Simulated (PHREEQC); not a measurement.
Part of a PHREEQC output (ion-association model, phreeqc.dat) (species under 1e-09 mol/kgw left out):

```
Initial solution 1.

-----------------------------Solution composition------------------------------

	Elements           Molality       Moles

	C(4)              1.400e-04   1.400e-04
	Cl                4.200e-02   4.200e-02
	K                 7.800e-02   7.800e-02
	Na                2.800e-04   2.800e-04
	P                 3.600e-02   3.600e-02

----------------------------Description of solution----------------------------

                                       pH  =   4.873      Charge balance
                                       pe  =   4.000
    Specific Conductance (µS/cm,  25°C)  = 8575
                        Density (g/cm³)  =   1.00237
                               Volume (L)  =   1.00566
                        Activity of water  =   0.997
                 Ionic strength (mol/kgw)  =   7.860e-02
                       Mass of water (kg)  =   1.000e+00
                 Total alkalinity (eq/kg)  =   2.800e-04
                       Total CO2 (mol/kg)  =   1.400e-04
                       Temperature (°C)  =  25.00
                  Electrical balance (eq)  =   1.315e-15
 Percent error, 100*(Cat-|An|)/(Cat+|An|)  =   0.00
                               Iterations  =  11
                                  Total H  = 1.110842e+02
                                  Total O  = 5.565050e+01

----------------------------Distribution of species----------------------------

                                               Log       Log       Log    mole V
   Species          Molality    Activity  Molality  Activity     Gamma  cm³/mol

   H+              1.605e-05   1.340e-05    -4.795    -4.873    -0.078      0.00
   H2O             5.551e+01   9.973e-01     1.744    -0.001     0.000     18.07
C(4)          1.400e-04
   CO2             1.344e-04   1.368e-04    -3.872    -3.864     0.008     34.43
   HCO3-           5.641e-06   4.528e-06    -5.249    -5.344    -0.095     25.10
Cl            4.200e-02
   Cl-             4.200e-02   3.292e-02    -1.377    -1.483    -0.106     18.31
K             7.800e-02
   K+              7.798e-02   6.096e-02    -1.108    -1.215    -0.107      9.21
   KHPO4-          1.960e-05   1.573e-05    -4.708    -4.803    -0.095     38.43
Na            2.800e-04
   Na+             2.799e-04   2.236e-04    -3.553    -3.650    -0.097     -1.14
   NaHPO4-         7.191e-08   5.771e-08    -7.143    -7.239    -0.095     39.17
P             3.600e-02
   H2PO4-          3.560e-02   2.857e-02    -1.449    -1.544    -0.095     33.53
   HPO4-2          3.261e-04   1.324e-04    -3.487    -3.878    -0.392      7.65
   H3PO4           5.537e-05   5.638e-05    -4.257    -4.249     0.008     47.41
   KHPO4-          1.960e-05   1.573e-05    -4.708    -4.803    -0.095     38.43
   NaHPO4-         7.191e-08   5.771e-08    -7.143    -7.239    -0.095     39.17

------------------------------Saturation indices-------------------------------

  Phase               SI** log IAP   log K(298 K,   1 atm)

  CO2(g)           -2.40     -3.86   -1.47  CO2
  H2(g)           -17.79    -20.90   -3.10  H2
  H2O(g)           -1.50     -0.00    1.50  H2O
  Halite           -6.70     -5.13    1.57  NaCl
  O2(g)           -47.70    -50.59   -2.89  O2
  Sylvite          -3.60     -2.70    0.90  KCl

**For a gas, SI = log10(fugacity). Fugacity = pressure * phi / 1 atm.
  For ideal gases, phi = 1.
```

### Question
What share of the C does its main species hold, and what mean charge does dissolved C carry?

### Answer
CO2 holds 96 % of the C; over all its species the charge per C is -0.04.

No solid was allowed to form. Rows of some solids may be left out of the saturation table. The pe isn't typed and stays at its default of 4, so the indices of metals, sulfur and redox gases mean little.
